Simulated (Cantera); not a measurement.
Predominance diagram of Cr at 925 K against the partial pressures of O2 and N2 (log10, bar). Cantera with NASA thermochemical tables; ideal gases at 1 bar, condensed phases pure. Candidates: Cr(s), CrN(s), Cr2N(s), Cr2O3(s). Only these pure phases compete in this equilibrium. 

```
log p(N2) \ log p(O2)
        columns: -37, -35.4, -33.8, -32.2, -30.6, -29, -27.3, -25.7, -24.1, -22.5, -20.9, -19.3, -17.7, -16.1, -14.5, -12.9, -11.3, -9.7, -8, -6.4, -4.8, -3.2, -1.6, 0
      0  A A A A A B B B B B B B B B B B B B B B B B B B
     -2  A A A A B B B B B B B B B B B B B B B B B B B B
     -4  C C C B B B B B B B B B B B B B B B B B B B B B
     -6  C C C B B B B B B B B B B B B B B B B B B B B B
     -8  D D D B B B B B B B B B B B B B B B B B B B B B
    -10  D D D B B B B B B B B B B B B B B B B B B B B B
    -12  D D D B B B B B B B B B B B B B B B B B B B B B
    -14  D D D B B B B B B B B B B B B B B B B B B B B B
    -16  D D D B B B B B B B B B B B B B B B B B B B B B
    -18  D D D B B B B B B B B B B B B B B B B B B B B B
    -20  D D D B B B B B B B B B B B B B B B B B B B B B
```

A: CrN(s); B: Cr2O3(s); C: Cr2N(s); D: Cr(s).
